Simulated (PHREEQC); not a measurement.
Predominance of Fe at 10 °C: total Fe 2e-06 mol/kgw, in an inert sodium salt; pH is set by adding NaOH or an inert acid, and the ionic strength runs from 0.10 to 0.23 mol/kgw over the map. No CO2 enters from the air. The second axis is log10 of total F in mol/kgw; Fe is present as Fe(3), under 0.21 atm of O2. Solids allowed: Goethite. Others were left out.  Each point names the form that holds most of the Fe.

All values are PHREEQC results (ion-association model, wateq4f.dat), not measurements.

```
log total F | pH from 1 to 13 in steps of 0.75
  -2.6 | c d d e a a a a a a a a a a a a a
 -2.93 | c c d d a a a a a a a a a a a a a
 -3.27 | c c d a a a a a a a a a a a a a a
  -3.6 | c c c a a a a a a a a a a a a a a
 -3.93 | b c c a a a a a a a a a a a a a a
 -4.27 | b c a a a a a a a a a a a a a a a
  -4.6 | b b a a a a a a a a a a a a a a a
 -4.93 | b b a a a a a a a a a a a a a a a
 -5.27 | b b a a a a a a a a a a a a a a a
  -5.6 | b b a a a a a a a a a a a a a a a
 -5.93 | b b a a a a a a a a a a a a a a a
 -6.27 | b b a a a a a a a a a a a a a a a
  -6.6 | b b a a a a a a a a a a a a a a a
```

Key: a = Goethite (solid), b = Fe+3, c = FeF+2, d = FeF2+, e = FeF3 (aq).

Phases and species missing from the database can't appear, and slow reactions may keep a real system off this map. Away from 25 °C the constants follow the database's enthalpies or fits; those with neither stay at their 25 °C values. Fluoro complexes past AlF4- and FeF3 are missing from the database.
